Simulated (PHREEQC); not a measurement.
0.024 g of hydrous ferric oxide (600 m²/g; 0.2 weak and 0.005 strong sites per Fe, Dzombak-Morel constants, diffuse double layer) in 1 kg of water with 0.05 mol/kgw of an inert sodium salt and 2.8e-06 mol CdCl2, at 25 °C; the pH is set by adding NaOH or the inert anion's acid. Oxygen alone is held at its pressure in air (log pO2 = -0.68). No CO2 enters from the air. Nothing may precipitate in this run.

The series has 17 steps of pH, from 3 to 9.

The numbers come from PHREEQC with the ion-association model, wateq4f.dat.

### Question
Near which pH is half of the Cd sorbed, and on which side is more sorbed?

### Answer
Near pH 7.4, with more sorbed at higher pH.

Complexes and solids missing from the database can't appear. The oxide is taken as insoluble; below pH 4 it would dissolve.
